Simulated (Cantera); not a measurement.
An adiabatic, constant-volume homogeneous reactor starts with 6.00 % C2H4, 9.47 % O2, 84.5 % N2, at 1725 K and 43000 Pa.

Detailed kinetics in Cantera: GRI-Mech 3.0 (53 species, 325 reactions). GRI-Mech 3.0 was tuned for natural gas; its chemistry of ethylene as a main component is partial and can be far from experiment.

Question: Predict: time of steepest temperature rise; temperature at 0.100 s; equilibrium temperature; x(O2) at 0.100 s; x(HO2) at 0.100 s; x(OH) at 0.100 s.

Answer: 
| Item | Value |
|---|---|
| time of steepest temperature rise | 52.3 µs |
| temperature at 0.100 s | 2680 K |
| equilibrium temperature | 2680 K |
| x(O2) at 0.100 s | 0.000180 (gas-phase equilibrium 0.000180) |
| x(HO2) at 0.100 s | 6.95e-8 (gas-phase equilibrium 6.95e-8) |
| x(OH) at 0.100 s | 0.00308 (gas-phase equilibrium 0.00308) |
